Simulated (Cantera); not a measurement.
Cantera run:

```python
import numpy as np
import cantera as ct

gas_names = """
    O2 CL2
""".split()
cond_names = """
    Ca(L) CaCL2(L) CaO(s)
""".split()


# ... load() reads the species with a 1 bar reference pressure and builds the phases ...
species = {s.name: s for s in load("nasa_gas.yaml", gas_names) + load("nasa_condensed.yaml", cond_names)}
T = 1625
g = {n: (s.thermo.h(T) - T * s.thermo.s(T)) / (ct.gas_constant * T * np.log(10)) for n, s in species.items()}
valid = cond_names  # the entries whose range holds T


def stable(la, lb):
    # potentials (over RT ln 10) of the two non-metals from log10 p(O2) and log10 p(CL2) in bar
    mu = {}
    mu["O"] = (g["O2"] + la) / 2
    mu["Cl"] = (g["CL2"] + lb) / 2
    cost = {}
    for n in valid:
        c = species[n].composition
        cost[n] = (g[n] - sum(c.get(e, 0) * m for e, m in mu.items())) / c["Ca"]
    return min(cost, key=cost.get)


results = []
for lb in [0, -1.3, -2.7, -4, -5.3, -6.7, -8, -9.3, -10.7, -12, -13.3, -14.7, -16]:
    row = [stable(la, lb) for la in [-27, -25.6, -24.2, -22.7, -21.3, -19.9, -18.5, -17.1, -15.6, -14.2, -12.8, -11.4, -9.9, -8.5, -7.1, -5.7, -4.3, -2.8, -1.4, 0]]
    results.append(row)
    print(f"{lb:6.1f}  " + " ".join(f"{valid.index(n):x}" for n in row))
print("key: " + ", ".join(f"{i:x} {n}" for i, n in enumerate(valid)))
```

It prints:

```
   0.0  1 1 1 1 1 1 1 1 1 1 1 1 1 1 1 1 1 1 1 1
  -1.3  1 1 1 1 1 1 1 1 1 1 1 1 1 1 1 1 1 1 1 1
  -2.7  1 1 1 1 1 1 1 1 1 1 1 1 1 1 1 1 1 1 1 1
  -4.0  1 1 1 1 1 1 1 1 1 1 1 1 1 1 1 1 1 1 1 2
  -5.3  1 1 1 1 1 1 1 1 1 1 1 1 1 1 1 1 1 2 2 2
  -6.7  1 1 1 1 1 1 1 1 1 1 1 1 1 1 1 2 2 2 2 2
  -8.0  1 1 1 1 1 1 1 1 1 1 1 1 1 2 2 2 2 2 2 2
  -9.3  1 1 1 1 1 1 1 1 1 1 1 2 2 2 2 2 2 2 2 2
 -10.7  1 1 1 1 1 1 1 1 1 2 2 2 2 2 2 2 2 2 2 2
 -12.0  1 1 1 1 1 1 1 2 2 2 2 2 2 2 2 2 2 2 2 2
 -13.3  1 1 1 1 1 2 2 2 2 2 2 2 2 2 2 2 2 2 2 2
 -14.7  1 1 1 2 2 2 2 2 2 2 2 2 2 2 2 2 2 2 2 2
 -16.0  1 1 2 2 2 2 2 2 2 2 2 2 2 2 2 2 2 2 2 2
key: 0 Ca(L), 1 CaCL2(L), 2 CaO(s)
```

Source: NASA polynomial tables (part measured, part estimated), evaluated in Cantera. Not in the tables: oxide halides.
